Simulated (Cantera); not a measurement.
Input (Python, Cantera) and output of one run.

```python
import numpy as np
import cantera as ct

gas_names = [...]  # 123 gases of nasa_gas.yaml made of C, H, O, Si
cond_names = """
    C(gr) C6H6(L) C7H8(L) C8H18(L),n-octa H2O(s) H2O(L) Si(cr) Si(L) SiC(b) SiO2(Lqz) SiO2(hqz) SiO2(L)
""".split()


# ... load() reads the species with a 1 bar reference pressure and builds the phases ...
atoms = {
    'Si2H6': {'Si': 2, 'H': 6},
    'CO2': {'C': 1, 'O': 2},
}
top_T = {'C(gr)': 4500, 'SiC(b)': 3050}  # K; cautious upper limits of use, not melting points


# ... equilibrate(T, P, feed) seeds the gas with the atoms and calls Mixture.equilibrate('TP', solver="vcs", rtol=1e-11, max_steps=5000) ...
results = []
P = 10000  # Pa
for T in [1175, 1225, 1275, 1325, 1375, 1425, 1475, 1525, 1575, 1625, 1675, 1725]:
    for m in [1.1, 1.3, 1.5, 1.9, 2.2, 2.7, 3.3, 4, 4.8, 5.8]:
        feed = {'Si2H6': 1, 'CO2': m}  # mol
        mix = equilibrate(T, P, feed)
        results.append((T, P, feed, dict(zip(mix.species_names, mix.species_moles))))

for T, P, feed, n in results:
    print(f"{T:7g} {feed['CO2']:10.4g}  " + (" + ".join(c for c in cond_names if n.get(c, 0) > 1e-12) or "gas only"))
```

Result:

```
   1175        1.1  C(gr) + SiC(b) + SiO2(hqz)
   1175        1.3  C(gr) + SiC(b) + SiO2(hqz)
   1175        1.5  C(gr) + SiC(b) + SiO2(hqz)
   1175        1.9  C(gr) + SiC(b) + SiO2(hqz)
   1175        2.2  C(gr) + SiO2(hqz)
   1175        2.7  C(gr) + SiO2(hqz)
   1175        3.3  C(gr) + SiO2(hqz)
   1175          4  C(gr) + SiO2(hqz)
   1175        4.8  SiO2(hqz)
   1175        5.8  SiO2(hqz)
   1225        1.1  C(gr) + SiC(b) + SiO2(hqz)
   1225        1.3  C(gr) + SiC(b) + SiO2(hqz)
   1225        1.5  C(gr) + SiC(b) + SiO2(hqz)
   1225        1.9  C(gr) + SiC(b) + SiO2(hqz)
   1225        2.2  C(gr) + SiO2(hqz)
   1225        2.7  C(gr) + SiO2(hqz)
   1225        3.3  C(gr) + SiO2(hqz)
   1225          4  C(gr) + SiO2(hqz)
   1225        4.8  SiO2(hqz)
   1225        5.8  SiO2(hqz)
   1275        1.1  C(gr) + SiC(b) + SiO2(hqz)
   1275        1.3  C(gr) + SiC(b) + SiO2(hqz)
   1275        1.5  C(gr) + SiC(b) + SiO2(hqz)
   1275        1.9  C(gr) + SiC(b) + SiO2(hqz)
   1275        2.2  C(gr) + SiO2(hqz)
   1275        2.7  C(gr) + SiO2(hqz)
   1275        3.3  C(gr) + SiO2(hqz)
   1275          4  C(gr) + SiO2(hqz)
   1275        4.8  SiO2(hqz)
   1275        5.8  SiO2(hqz)
   1325        1.1  C(gr) + SiC(b) + SiO2(hqz)
   1325        1.3  C(gr) + SiC(b) + SiO2(hqz)
   1325        1.5  C(gr) + SiC(b) + SiO2(hqz)
   1325        1.9  C(gr) + SiC(b) + SiO2(hqz)
   1325        2.2  C(gr) + SiO2(hqz)
   1325        2.7  C(gr) + SiO2(hqz)
   1325        3.3  C(gr) + SiO2(hqz)
   1325          4  C(gr) + SiO2(hqz)
   1325        4.8  SiO2(hqz)
   1325        5.8  SiO2(hqz)
   1375        1.1  C(gr) + SiC(b) + SiO2(hqz)
   1375        1.3  C(gr) + SiC(b) + SiO2(hqz)
   1375        1.5  C(gr) + SiC(b) + SiO2(hqz)
   1375        1.9  C(gr) + SiC(b) + SiO2(hqz)
   1375        2.2  C(gr) + SiO2(hqz)
   1375        2.7  C(gr) + SiO2(hqz)
   1375        3.3  C(gr) + SiO2(hqz)
   1375          4  C(gr) + SiO2(hqz)
   1375        4.8  SiO2(hqz)
   1375        5.8  SiO2(hqz)
   1425        1.1  SiC(b) + SiO2(hqz)
   1425        1.3  C(gr) + SiC(b) + SiO2(hqz)
   1425        1.5  C(gr) + SiC(b) + SiO2(hqz)
   1425        1.9  C(gr) + SiC(b) + SiO2(hqz)
   1425        2.2  C(gr) + SiO2(hqz)
   1425        2.7  C(gr) + SiO2(hqz)
   1425        3.3  C(gr) + SiO2(hqz)
   1425          4  C(gr) + SiO2(hqz)
   1425        4.8  SiO2(hqz)
   1425        5.8  SiO2(hqz)
   1475        1.1  SiC(b) + SiO2(hqz)
   1475        1.3  SiC(b) + SiO2(hqz)
   1475        1.5  C(gr) + SiC(b) + SiO2(hqz)
   1475        1.9  C(gr) + SiC(b) + SiO2(hqz)
   1475        2.2  C(gr) + SiC(b) + SiO2(hqz)
   1475        2.7  C(gr) + SiO2(hqz)
   1475        3.3  C(gr) + SiO2(hqz)
   1475          4  SiO2(hqz)
   1475        4.8  SiO2(hqz)
   1475        5.8  SiO2(hqz)
   1525        1.1  SiC(b) + SiO2(hqz)
   1525        1.3  SiC(b) + SiO2(hqz)
   1525        1.5  SiC(b) + SiO2(hqz)
   1525        1.9  SiC(b) + SiO2(hqz)
   1525        2.2  C(gr) + SiC(b) + SiO2(hqz)
   1525        2.7  C(gr) + SiC(b) + SiO2(hqz)
   1525        3.3  C(gr) + SiO2(hqz)
   1525          4  SiO2(hqz)
   1525        4.8  SiO2(hqz)
   1525        5.8  SiO2(hqz)
   1575        1.1  SiC(b) + SiO2(hqz)
   1575        1.3  SiC(b) + SiO2(hqz)
   1575        1.5  SiC(b) + SiO2(hqz)
   1575        1.9  SiC(b) + SiO2(hqz)
   1575        2.2  SiC(b) + SiO2(hqz)
   1575        2.7  SiC(b) + SiO2(hqz)
   1575        3.3  SiC(b) + SiO2(hqz)
   1575          4  SiO2(hqz)
   1575        4.8  SiO2(hqz)
   1575        5.8  SiO2(hqz)
   1625        1.1  SiC(b) + SiO2(hqz)
   1625        1.3  SiC(b) + SiO2(hqz)
   1625        1.5  SiC(b) + SiO2(hqz)
   1625        1.9  SiC(b) + SiO2(hqz)
   1625        2.2  SiC(b) + SiO2(hqz)
   1625        2.7  SiC(b) + SiO2(hqz)
   1625        3.3  SiC(b) + SiO2(hqz)
   1625          4  SiO2(hqz)
   1625        4.8  SiO2(hqz)
   1625        5.8  SiO2(hqz)
   1675        1.1  SiC(b) + SiO2(hqz)
   1675        1.3  SiC(b) + SiO2(hqz)
   1675        1.5  SiC(b) + SiO2(hqz)
   1675        1.9  SiC(b) + SiO2(hqz)
   1675        2.2  SiC(b) + SiO2(hqz)
   1675        2.7  SiC(b) + SiO2(hqz)
   1675        3.3  SiC(b) + SiO2(hqz)
   1675          4  SiO2(hqz)
   1675        4.8  SiO2(hqz)
   1675        5.8  SiO2(hqz)
   1725        1.1  SiC(b) + SiO2(L)
   1725        1.3  SiC(b) + SiO2(L)
   1725        1.5  SiC(b) + SiO2(L)
   1725        1.9  SiC(b) + SiO2(L)
   1725        2.2  SiC(b) + SiO2(L)
   1725        2.7  SiC(b) + SiO2(L)
   1725        3.3  SiC(b) + SiO2(L)
   1725          4  SiO2(L)
   1725        4.8  SiO2(L)
   1725        5.8  SiO2(L)
```

These are equilibrium values from Cantera (NASA tables, ideal gas, pure condensed phases), not measurements of a reactor. The feed counts by its element totals alone. Mutual solubility and eutectic melting of coexisting phases are not modelled. The tables hold silica as quartz up to 1696 K and as liquid above; real silica turns to tridymite and cristobalite and melts near 1996 K.
